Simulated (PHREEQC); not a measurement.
Make-up at 25 °C: 0.0012 mol/kgw KOH, 0.006 mol/kgw K2SiO3 and 0.0049 mol/kgw (CH3)4NCl. Closed to the air; pH follows from the charge balance.

The numbers come from PHREEQC with the ion-association model, wateq4f.dat.

Each row changes one thing in this solution. Precipitation was switched off in this run.

| case | pH | ionic strength (mol/kgw) | H3SiO4- (mol/kgw) | H2SiO4-2 (mol/kgw) | H4SiO4 (mol/kgw) | SI of Quartz (SiO2) |
|---|---|---|---|---|---|---|
| as made | 11.78 | 0.0184 | 0.00561 | 0.000336 | 5.49e-5 | -0.28 |
| K2SiO3 from 0.006 to 0.003 mol/kgw | (withheld) | 0.0122 | 0.00285 | 9.88e-5 | 4.67e-5 | -0.35 |
| (CH3)4NCl from 0.0049 to 0.0245 mol/kgw | (withheld) | 0.0381 | 0.00559 | 0.000358 | 5.47e-5 | -0.28 |
| diluted 10-fold with water | 10.86 | 0.00181 | 0.000548 | 3.12e-6 | 4.86e-5 | -0.33 |
| KOH replaced by KH2PO4 at the same molality | (withheld) | 0.0201 | 0.00570 | 0.000217 | 8.82e-5 | -0.07 |
| KOH replaced by KF at the same molality | (withheld) | 0.0184 | 0.00565 | 0.000283 | 6.62e-5 | -0.20 |
| diluted 5-fold with water | (withheld) | 0.00363 | 0.00113 | 1.29e-5 | 5.21e-5 | -0.30 |

Task: Fill in the missing entries.

Result: 
- K2SiO3 from 0.006 to 0.003 mol/kgw, pH: 11.57
- (CH3)4NCl from 0.0049 to 0.0245 mol/kgw, pH: 11.76
- KOH replaced by KH2PO4 at the same molality, pH: 11.58
- KOH replaced by KF at the same molality, pH: 11.70
- diluted 5-fold with water, pH: 11.14

Species that the database lacks are ignored. (CH3)4N+ isn't in the database: it is added as a free cation with an ion size of 4 Å. H3PO4, which wateq4f.dat lacks, is added to it with the constant of phreeqc.dat.
